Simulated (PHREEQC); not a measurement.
# Acid mine or pickling water: speciation

Model water analysis in mg/L, 83 °C, pH 2.13, pe 8.3:

```json
[
 {"constituent": "Na", "mg/L": "174"},
 {"constituent": "K", "mg/L": "101"},
 {"constituent": "Ca", "mg/L": "612"},
 {"constituent": "Mg", "mg/L": "79.6"},
 {"constituent": "Cl", "mg/L": "168"},
 {"constituent": "S(6) as SO4", "mg/L": "2790"},
 {"constituent": "Fe(3)", "mg/L": "1.97"},
 {"constituent": "Al", "mg/L": "0.977"},
 {"constituent": "Cd", "mg/L": "8.55"},
 {"constituent": "B", "mg/L": "0.557"},
 {"constituent": "Cu(2)", "mg/L": "9.13"}
]
```

Cl is adjusted to close the charge balance.
Valence states are taken as typed.

The numbers come from PHREEQC with the ion-association model, wateq4f.dat.

**Question.** Give the saturation index SI = log(IAP/K) of Tenorite (CuO), Gibbsite (Al(OH)3), Epsomite (MgSO4:7H2O), before anything precipitates. Which could form?

**Answer.** Tenorite -5.95; Gibbsite -4.97; Epsomite -3.87. All of them are undersaturated. (pH 2.13.)

At this temperature some constants are extrapolated from 25 °C, and those without enthalpy data are left unchanged.

A positive SI says that a solid can form, not how fast.
